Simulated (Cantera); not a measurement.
Source: NASA polynomial tables (part measured, part estimated), evaluated in Cantera. Values are per mole of reaction as written; species without (g) are pure solids or liquids, kept so even where they would boil at 1 bar.

2 K2CO3 + C = 3 CO2(g) + 4 K

```json
[
 {"T (K)": "398", "ΔH° (kJ)": "1128.2", "ΔS° (J/K)": "608.2", "ΔG° (kJ)": "886.1", "log10 K": "-116.30"},
 {"T (K)": "473", "ΔH° (kJ)": "___", "ΔS° (J/K)": "___", "ΔG° (kJ)": "___", "log10 K": "___"},
 {"T (K)": "548", "ΔH° (kJ)": "___", "ΔS° (J/K)": "___", "ΔG° (kJ)": "___", "log10 K": "___"},
 {"T (K)": "623", "ΔH° (kJ)": "___", "ΔS° (J/K)": "___", "ΔG° (kJ)": "___", "log10 K": "___"},
 {"T (K)": "698", "ΔH° (kJ)": "___", "ΔS° (J/K)": "___", "ΔG° (kJ)": "___", "log10 K": "___"},
 {"T (K)": "773", "ΔH° (kJ)": "1108.7", "ΔS° (J/K)": "576.0", "ΔG° (kJ)": "663.4", "log10 K": "-44.83"}
]
```

**Question.** Some entries are withheld; supply them.

**Answer.** 
- 473, ΔH° (kJ): 1126.3
- 473, ΔS° (J/K): 603.9
- 473, ΔG° (kJ): 840.7
- 473, log10 K: -92.84
- 548, ΔH° (kJ): 1123.4
- 548, ΔS° (J/K): 598.1
- 548, ΔG° (kJ): 795.6
- 548, log10 K: -75.83
- 623, ΔH° (kJ): 1119.4
- 623, ΔS° (J/K): 591.3
- 623, ΔG° (kJ): 751.0
- 623, log10 K: -62.96
- 698, ΔH° (kJ): 1114.5
- 698, ΔS° (J/K): 583.9
- 698, ΔG° (kJ): 706.9
- 698, log10 K: -52.90
